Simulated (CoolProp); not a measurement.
CF3OCH3 (HFE-143m) along the isotherm 386.3 K: fugacity coefficient from the reference equation and from simpler models built on Tc = 377.9 K, pc = 3.645 MPa, ω = 0.289; each cubic takes its own stable root.

Computed with CoolProp (reference Helmholtz-energy equation of state, Akasaka 2012).

```csv
p (MPa),phase,reference
0.14,gas,0.9869
0.28,gas,0.9738
0.421,gas,0.9608
0.561,gas,0.9479
0.701,gas,0.9351
0.841,gas,0.9223
0.981,gas,0.9096
1.12,gas,0.8971
1.26,gas,0.8845
1.4,gas,0.8720
1.54,gas,0.8596
1.68,gas,0.8472
1.82,gas,0.8349
```

Question: How far does each simpler model (van der Waals, Redlich-Kwong, Soave-Redlich-Kwong) lie from the reference over these 13 states: mean and median of the absolute difference, and the worst?

Answer: 
- van der Waals: mean 1.7 %, median 1.7 %, worst +3.1 % at 386.3 K and 1.82 MPa
- Redlich-Kwong: mean 0.6 %, median 0.6 %, worst +1.2 % at 386.3 K and 1.82 MPa
- Soave-Redlich-Kwong: mean 0.7 %, median 0.7 %, worst +1.4 % at 386.3 K and 1.82 MPa
